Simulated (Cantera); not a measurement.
Input (Python, Cantera) and output of one run.

```python
import numpy as np
import cantera as ct

gas_names = [...]  # 151 gases of nasa_gas.yaml made of C, H, N, O, Si
cond_names = """
    C(gr) C6H6(L) C7H8(L) C8H18(L),n-octa H2O(s) H2O(L) Si(cr) Si(L) SiC(b) SiO2(Lqz) SiO2(hqz) SiO2(L)
    Si2N2O(s) Si3N4(a)
""".split()


# ... load() reads the species with a 1 bar reference pressure and builds the phases ...
atoms = {
    'HMDSO': {'Si': 2, 'C': 6, 'H': 18, 'O': 1},
    'N2O': {'N': 2, 'O': 1},
}
top_T = {'C(gr)': 4500, 'SiC(b)': 3050, 'Si2N2O(s)': 2100, 'Si3N4(a)': 2400}  # K; cautious upper limits of use, not melting points


# ... equilibrate(T, P, feed) seeds the gas with the atoms and calls Mixture.equilibrate('TP', solver="vcs", rtol=1e-11, max_steps=5000) ...
results = []
P = 2800  # Pa
for T in [1023, 1048, 1073, 1098, 1123, 1148, 1173, 1198, 1223, 1248]:
    for m in [0.24, 0.76, 1.3, 1.8, 2.3, 2.9, 3.4, 3.9, 4.4, 5]:
        feed = {'HMDSO': 1, 'N2O': m}  # mol
        mix = equilibrate(T, P, feed)
        results.append((T, P, feed, dict(zip(mix.species_names, mix.species_moles))))

for T, P, feed, n in results:
    print(f"{T:7g} {feed['N2O']:10.4g}  " + (" + ".join(c for c in cond_names if n.get(c, 0) > 1e-12) or "gas only"))
```

Output:

```
   1023       0.24  C(gr) + SiC(b) + SiO2(hqz) + Si2N2O(s)
   1023       0.76  C(gr) + SiO2(hqz) + Si2N2O(s)
   1023        1.3  C(gr) + SiO2(hqz) + Si2N2O(s)
   1023        1.8  C(gr) + SiO2(hqz) + Si2N2O(s)
   1023        2.3  C(gr) + SiO2(hqz) + Si2N2O(s)
   1023        2.9  C(gr) + SiO2(hqz) + Si2N2O(s)
   1023        3.4  C(gr) + SiO2(hqz)
   1023        3.9  C(gr) + SiO2(hqz)
   1023        4.4  C(gr) + SiO2(hqz)
   1023          5  C(gr) + SiO2(hqz)
   1048       0.24  C(gr) + SiC(b) + SiO2(hqz) + Si2N2O(s)
   1048       0.76  C(gr) + SiO2(hqz) + Si2N2O(s)
   1048        1.3  C(gr) + SiO2(hqz) + Si2N2O(s)
   1048        1.8  C(gr) + SiO2(hqz) + Si2N2O(s)
   1048        2.3  C(gr) + SiO2(hqz) + Si2N2O(s)
   1048        2.9  C(gr) + SiO2(hqz) + Si2N2O(s)
   1048        3.4  C(gr) + SiO2(hqz)
   1048        3.9  C(gr) + SiO2(hqz)
   1048        4.4  C(gr) + SiO2(hqz)
   1048          5  C(gr) + SiO2(hqz)
   1073       0.24  C(gr) + SiC(b) + SiO2(hqz) + Si2N2O(s)
   1073       0.76  C(gr) + SiO2(hqz) + Si2N2O(s)
   1073        1.3  C(gr) + SiO2(hqz) + Si2N2O(s)
   1073        1.8  C(gr) + SiO2(hqz) + Si2N2O(s)
   1073        2.3  C(gr) + SiO2(hqz) + Si2N2O(s)
   1073        2.9  C(gr) + SiO2(hqz) + Si2N2O(s)
   1073        3.4  C(gr) + SiO2(hqz)
   1073        3.9  C(gr) + SiO2(hqz)
   1073        4.4  C(gr) + SiO2(hqz)
   1073          5  C(gr) + SiO2(hqz)
   1098       0.24  C(gr) + SiC(b) + SiO2(hqz) + Si2N2O(s)
   1098       0.76  C(gr) + SiO2(hqz) + Si2N2O(s)
   1098        1.3  C(gr) + SiO2(hqz) + Si2N2O(s)
   1098        1.8  C(gr) + SiO2(hqz) + Si2N2O(s)
   1098        2.3  C(gr) + SiO2(hqz) + Si2N2O(s)
   1098        2.9  C(gr) + SiO2(hqz) + Si2N2O(s)
   1098        3.4  C(gr) + SiO2(hqz)
   1098        3.9  C(gr) + SiO2(hqz)
   1098        4.4  C(gr) + SiO2(hqz)
   1098          5  C(gr) + SiO2(hqz)
   1123       0.24  C(gr) + SiC(b) + SiO2(hqz) + Si2N2O(s)
   1123       0.76  C(gr) + SiO2(hqz) + Si2N2O(s)
   1123        1.3  C(gr) + SiO2(hqz) + Si2N2O(s)
   1123        1.8  C(gr) + SiO2(hqz) + Si2N2O(s)
   1123        2.3  C(gr) + SiO2(hqz) + Si2N2O(s)
   1123        2.9  C(gr) + SiO2(hqz) + Si2N2O(s)
   1123        3.4  C(gr) + SiO2(hqz)
   1123        3.9  C(gr) + SiO2(hqz)
   1123        4.4  C(gr) + SiO2(hqz)
   1123          5  C(gr) + SiO2(hqz)
   1148       0.24  C(gr) + SiC(b) + SiO2(hqz) + Si2N2O(s)
   1148       0.76  C(gr) + SiO2(hqz) + Si2N2O(s)
   1148        1.3  C(gr) + SiO2(hqz) + Si2N2O(s)
   1148        1.8  C(gr) + SiO2(hqz) + Si2N2O(s)
   1148        2.3  C(gr) + SiO2(hqz) + Si2N2O(s)
   1148        2.9  C(gr) + SiO2(hqz) + Si2N2O(s)
   1148        3.4  C(gr) + SiO2(hqz) + Si2N2O(s)
   1148        3.9  C(gr) + SiO2(hqz)
   1148        4.4  C(gr) + SiO2(hqz)
   1148          5  C(gr) + SiO2(hqz)
   1173       0.24  C(gr) + SiC(b) + SiO2(hqz) + Si2N2O(s)
   1173       0.76  C(gr) + SiO2(hqz) + Si2N2O(s)
   1173        1.3  C(gr) + SiO2(hqz) + Si2N2O(s)
   1173        1.8  C(gr) + SiO2(hqz) + Si2N2O(s)
   1173        2.3  C(gr) + SiO2(hqz) + Si2N2O(s)
   1173        2.9  C(gr) + SiO2(hqz) + Si2N2O(s)
   1173        3.4  C(gr) + SiO2(hqz) + Si2N2O(s)
   1173        3.9  C(gr) + SiO2(hqz)
   1173        4.4  C(gr) + SiO2(hqz)
   1173          5  C(gr) + SiO2(hqz)
   1198       0.24  C(gr) + SiC(b) + SiO2(hqz) + Si2N2O(s)
   1198       0.76  C(gr) + SiO2(hqz) + Si2N2O(s)
   1198        1.3  C(gr) + SiO2(hqz) + Si2N2O(s)
   1198        1.8  C(gr) + SiO2(hqz) + Si2N2O(s)
   1198        2.3  C(gr) + SiO2(hqz) + Si2N2O(s)
   1198        2.9  C(gr) + SiO2(hqz) + Si2N2O(s)
   1198        3.4  C(gr) + SiO2(hqz) + Si2N2O(s)
   1198        3.9  C(gr) + SiO2(hqz) + Si2N2O(s)
   1198        4.4  C(gr) + SiO2(hqz)
   1198          5  C(gr) + SiO2(hqz)
   1223       0.24  C(gr) + SiC(b) + SiO2(hqz) + Si2N2O(s)
   1223       0.76  C(gr) + SiO2(hqz) + Si2N2O(s)
   1223        1.3  C(gr) + SiO2(hqz) + Si2N2O(s)
   1223        1.8  C(gr) + SiO2(hqz) + Si2N2O(s)
   1223        2.3  C(gr) + SiO2(hqz) + Si2N2O(s)
   1223        2.9  C(gr) + SiO2(hqz) + Si2N2O(s)
   1223        3.4  C(gr) + SiO2(hqz) + Si2N2O(s)
   1223        3.9  C(gr) + SiO2(hqz) + Si2N2O(s)
   1223        4.4  C(gr) + SiO2(hqz) + Si2N2O(s)
   1223          5  C(gr) + SiO2(hqz) + Si2N2O(s)
   1248       0.24  C(gr) + SiC(b) + SiO2(hqz) + Si2N2O(s)
   1248       0.76  C(gr) + SiC(b) + SiO2(hqz) + Si2N2O(s)
   1248        1.3  C(gr) + SiO2(hqz) + Si2N2O(s)
   1248        1.8  C(gr) + SiO2(hqz) + Si2N2O(s)
   1248        2.3  C(gr) + SiO2(hqz) + Si2N2O(s)
   1248        2.9  C(gr) + SiO2(hqz) + Si2N2O(s)
   1248        3.4  C(gr) + SiO2(hqz) + Si2N2O(s)
   1248        3.9  C(gr) + SiO2(hqz) + Si2N2O(s)
   1248        4.4  C(gr) + SiO2(hqz) + Si2N2O(s)
   1248          5  C(gr) + SiO2(hqz) + Si2N2O(s)
```

Cantera equilibrium calculation (NASA polynomials, part measured and part estimated; ideal gas, pure solids and liquids). The feed counts by its element totals alone. Mutual solubility and eutectic melting of coexisting phases are not modelled. The tables hold silica as quartz up to 1696 K and as liquid above; real silica turns to tridymite and cristobalite and melts near 1996 K.
